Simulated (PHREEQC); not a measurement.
A solution holds 0.0051 mol/kgw H2SO4, 0.0035 mol/kgw Al2(SO4)3 and 0.015 mol/kgw MgSO4, at 19 °C. Closed to the air; pH follows from the charge balance.

Computed with PHREEQC (ion-association model, wateq4f.dat).

Problem. Give the saturation index SI = log(IAP/K) of Epsomite (MgSO4:7H2O), Gibbsite (Al(OH)3), Boehmite (AlOOH), before anything precipitates. Which could form?

Solution. Epsomite -2.37; Gibbsite -5.34; Boehmite -5.89. All of them are undersaturated. (pH 2.26.)

A positive SI says that a solid can form, not how fast.
